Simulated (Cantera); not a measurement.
Input (Python, Cantera) and output of one run.

```python
import numpy as np
import cantera as ct

gas_names = """

""".split()
cond_names = """
    V2O4(I) V2O4(II) V2O4(L) VO(s) VO(L) V2O3(s) V2O3(L)
""".split()


# ... load() reads the species with a 1 bar reference pressure and builds the phases ...
species = {s.name: s for s in load("nasa_gas.yaml", gas_names) + load("nasa_condensed.yaml", cond_names)}
# Each term lists the table entries of one substance; the one whose range holds T is used.
reactions = {
    'V2O4 + 2 VO = 2 V2O3':
        [(-1, ['V2O4(I)', 'V2O4(II)', 'V2O4(L)']), (-2, ['VO(s)', 'VO(L)']), (2, ['V2O3(s)', 'V2O3(L)'])],
}


def pick(names, T):
    return next(species[n] for n in names if species[n].thermo.min_temp <= T <= species[n].thermo.max_temp)


results = []
for label, terms in reactions.items():
    print(label)
    print("     T/K   dH/kJ  dS/(J/K)   dG/kJ   log10 K")
    for T in [1725, 1750, 1775, 1800, 1825, 1850, 1875, 1900]:
        used = [(nu, pick(names, T)) for nu, names in terms]
        dH = sum(nu * s.thermo.h(T) for nu, s in used) / 1e6
        dS = sum(nu * s.thermo.s(T) for nu, s in used) / 1e3
        dG = dH - T * dS / 1e3
        logK = -dG * 1e6 / (ct.gas_constant * T * np.log(10))
        results.append((label, T, dH, dS, dG, logK, [s.name for _, s in used]))
        print(f"{T:8g} {dH:8.1f} {dS:8.1f} {dG:8.1f} {logK:8.2f}")
```

Result:

```
V2O4 + 2 VO = 2 V2O3
     T/K   dH/kJ  dS/(J/K)   dG/kJ   log10 K
    1725   -159.5    -14.9   -133.8     4.05
    1750   -159.4    -14.8   -133.5     3.98
    1775   -159.4    -14.8   -133.1     3.92
    1800   -159.3    -14.8   -132.7     3.85
    1825   -271.6    -76.6   -131.9     3.77
    1850   -272.4    -77.0   -129.9     3.67
    1875   -273.2    -77.4   -128.0     3.57
    1900   -273.9    -77.8   -126.1     3.47
```

Cantera with NASA thermochemical tables; ideal gases at 1 bar, condensed phases pure. VO: taken at fixed stoichiometry. Condensed species are held in their standard states even where they would react or evaporate.
